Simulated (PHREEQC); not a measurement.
Part of a PHREEQC output (ion-association model, phreeqc.dat) (species under 1e-09 mol/kgw left out):

```
Initial solution 1.

-----------------------------Solution composition------------------------------

	Elements           Molality       Moles

	Na                2.330e-01   2.330e-01
	S(6)              6.300e-02   6.300e-02

----------------------------Description of solution----------------------------

                                       pH  =  12.862      Charge balance
                                       pe  =   4.000
    Specific Conductance (µS/cm,  25°C)  = 29466
                        Density (g/cm³)  =   1.00972
                               Volume (L)  =   1.00348
                        Activity of water  =   0.993
                 Ionic strength (mol/kgw)  =   2.677e-01
                       Mass of water (kg)  =   1.000e+00
                 Total alkalinity (eq/kg)  =   1.070e-01
                       Temperature (°C)  =  25.00
                  Electrical balance (eq)  =  -2.000e-10
 Percent error, 100*(Cat-|An|)/(Cat+|An|)  =  -0.00
                               Iterations  =   9
                                  Total H  = 1.111194e+02
                                  Total O  = 5.586522e+01

----------------------------Distribution of species----------------------------

                                               Log       Log       Log    mole V
   Species          Molality    Activity  Molality  Activity     Gamma  cm³/mol

   OH-             1.070e-01   7.310e-02    -0.971    -1.136    -0.165     -3.36
   H2O             5.551e+01   9.934e-01     1.744    -0.003     0.000     18.07
Na            2.330e-01
   Na+             2.188e-01   1.608e-01    -0.660    -0.794    -0.134     -0.85
   NaSO4-          1.417e-02   1.032e-02    -1.849    -1.986    -0.138     18.23
S(6)          6.300e-02
   SO4-2           4.883e-02   1.281e-02    -1.311    -1.893    -0.581     16.35
   NaSO4-          1.417e-02   1.032e-02    -1.849    -1.986    -0.138     18.23

------------------------------Saturation indices-------------------------------

  Phase               SI** log IAP   log K(298 K,   1 atm)

  H2(g)           -33.77    -36.87   -3.10  H2
  H2O(g)           -1.51     -0.00    1.50  H2O
  O2(g)           -15.75    -18.64   -2.89  O2

**For a gas, SI = log10(fugacity). Fugacity = pressure * phi / 1 atm.
  For ideal gases, phi = 1.
```

### Question
What share of the S does its main species hold, and what mean charge does dissolved S carry?

### Answer
SO4-2 holds 78 % of the S; over all its species the charge per S is -1.78.

Precipitation was switched off in this run. Rows of some solids may be left out of the saturation table. The pe isn't typed and stays at its default of 4, so the indices of metals, sulfur and redox gases mean little.
